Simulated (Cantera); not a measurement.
Feed: 1 mol C, 3.7 mol CO2, 2.4 mol N2, at 1902 °C and 24.0 Pa.

Cantera equilibrium calculation (NASA polynomials, part measured and part estimated; ideal gas, pure solids and liquids). Candidate condensed phases: C; 24 gas species. The numbers say what is thermodynamically allowed, not how fast it happens.

Base state: CO 0.378, N2 0.312, CO2 0.236, O2 0.0415, O 0.0303, NO 0.00333 (mole fractions); condensed: gas only.

Question: What changes in the equilibrium state with this change: C replaced by C3H8?

Answer: 
```tsv
species	before	after
CO	0.378	0.461
H2	0	0.184
N2	0.312	0.170
CO2	0.236	0.0145
H	0	0.135
H2O	0	0.0303
O2	0.0415	0.000106
O	0.0303	0.00153
OH	0	0.00298
NO	0.00333	0.000125
```
Further candidate phases: C6H6, C7H8, C8H18, H2O.
